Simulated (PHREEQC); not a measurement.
Part of a PHREEQC output (ion-association model, phreeqc.dat) (species under 1e-09 mol/kgw left out):

```
Initial solution 1.

-----------------------------Solution composition------------------------------

	Elements           Molality       Moles

	Cu(2)             6.200e-02   6.200e-02
	N(5)              1.300e-03   1.300e-03
	Na                1.460e-04   1.460e-04
	S(6)              6.207e-02   6.207e-02

----------------------------Description of solution----------------------------

                                       pH  =   3.311      Charge balance
                                       pe  =   4.000
    Specific Conductance (µS/cm,  25°C)  = 6352
                        Density (g/cm³)  =   1.00692
                               Volume (L)  =   1.00304
                        Activity of water  =   0.998
                 Ionic strength (mol/kgw)  =   1.368e-01
                       Mass of water (kg)  =   1.000e+00
                 Total alkalinity (eq/kg)  =  -1.300e-03
                       Temperature (°C)  =  25.00
                  Electrical balance (eq)  =   1.851e-10
 Percent error, 100*(Cat-|An|)/(Cat+|An|)  =   0.00
                               Iterations  =   9
                                  Total H  = 1.110137e+02
                                  Total O  = 5.575841e+01

----------------------------Distribution of species----------------------------

                                               Log       Log       Log    mole V
   Species          Molality    Activity  Molality  Activity     Gamma  cm³/mol

   H+              6.016e-04   4.888e-04    -3.221    -3.311    -0.090      0.00
   H2O             5.551e+01   9.983e-01     1.744    -0.001     0.000     18.07
Cu(2)         6.200e-02
   Cu+2            3.418e-02   1.251e-02    -1.466    -1.903    -0.436    -25.87
   CuSO4           2.782e-02   2.871e-02    -1.556    -1.542     0.014     13.09
   CuOH+           3.423e-07   2.555e-07    -6.466    -6.593    -0.127     (0)
   Cu2(OH)2+2      8.376e-08   2.857e-08    -7.077    -7.544    -0.467     (0)
   Cu(OH)2         1.056e-09   1.090e-09    -8.976    -8.962     0.014     (0)
N(5)          1.300e-03
   NO3-            1.300e-03   9.456e-04    -2.886    -3.024    -0.138     29.82
Na            1.460e-04
   Na+             1.382e-04   1.061e-04    -3.859    -3.974    -0.115     -1.03
   NaSO4-          7.769e-06   5.976e-06    -5.110    -5.224    -0.114     16.82
S(6)          6.207e-02
   SO4-2           3.355e-02   1.124e-02    -1.474    -1.949    -0.475     15.79
   CuSO4           2.782e-02   2.871e-02    -1.556    -1.542     0.014     13.09
   HSO4-           6.990e-04   5.342e-04    -3.156    -3.272    -0.117     40.58
   NaSO4-          7.769e-06   5.976e-06    -5.110    -5.224    -0.114     16.82

------------------------------Saturation indices-------------------------------

  Phase               SI** log IAP   log K(298 K,   1 atm)

  H2(g)           -14.67    -17.77   -3.10  H2
  H2O(g)           -1.50     -0.00    1.50  H2O
  O2(g)           -53.95    -56.84   -2.89  O2

**For a gas, SI = log10(fugacity). Fugacity = pressure * phi / 1 atm.
  For ideal gases, phi = 1.
```

Task: What share of the Cu does its main species hold, and what mean charge does dissolved Cu carry?

Result: Cu+2 holds 55 % of the Cu; over all its species the charge per Cu is 1.10.

Precipitation was switched off in this run. Rows of some solids may be left out of the saturation table. The pe isn't typed and stays at its default of 4, so the indices of metals, sulfur and redox gases mean little.
